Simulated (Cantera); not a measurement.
A closed system holds: 1 mol Fe, a varied amount of NH3, 11 mol CO, equilibrated at 1300 °C and 4.60 bar.

These are equilibrium values from Cantera (NASA tables, ideal gas, pure condensed phases), not measurements of a reactor. Candidate condensed phases: C, C6H6, C7H8, C8H18, Fe, Fe(CO)5, FeO, Fe(OH)2, Fe(OH)3, Fe2O3, Fe3O4, H2O; 140 gas species. The numbers say what is thermodynamically allowed, not how fast it happens.

At 8 mol NH3, list the 4 most abundant gas species with their mole fractions, and the condensed phases.

H2 0.442, CO 0.407, N2 0.148, CH4 0.00120. Condensed: Fe(γ).
